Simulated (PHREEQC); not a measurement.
Dissolve 0.0029 mol/kgw TMAH and 0.00088 mol/kgw H3BO3 at 45 °C. Closed to the air; pH follows from the charge balance.

Model: ion-association model, wateq4f.dat, run in PHREEQC.

Each row changes one thing in this solution. This is a speciation only: nothing precipitates in the calculation.

```json
[
 {"case": "as made", "pH": "10.69", "ionic strength (mol/kgw)": "0.00290", "H3BO3 (mol/kgw)": "2.04e-5"},
 {"case": "TMAH from 0.0029 to 0.00435 mol/kgw", "pH": "10.91", "ionic strength (mol/kgw)": "0.00435", "H3BO3 (mol/kgw)": "1.21e-5"},
 {"case": "temperature from 45 to 10 °C", "pH": "11.81", "ionic strength (mol/kgw)": "0.00290", "H3BO3 (mol/kgw)": "2.93e-6"},
 {"case": "temperature from 45 to 90 °C", "pH": "9.72", "ionic strength (mol/kgw)": "0.00290", "H3BO3 (mol/kgw)": "9.09e-5"},
 {"case": "3.6e-05 mol/kgw H3AsO3 added", "pH": "10.68", "ionic strength (mol/kgw)": "0.00290", "H3BO3 (mol/kgw)": "2.07e-5"},
 {"case": "temperature from 45 to 55 °C", "pH": "10.44", "ionic strength (mol/kgw)": "0.00290", "H3BO3 (mol/kgw)": "3.09e-5"}
]
```

(CH3)4N+ isn't in the database: it is added as a free cation with an ion size of 4 Å. At this temperature some constants are extrapolated from 25 °C, and those without enthalpy data are left unchanged.
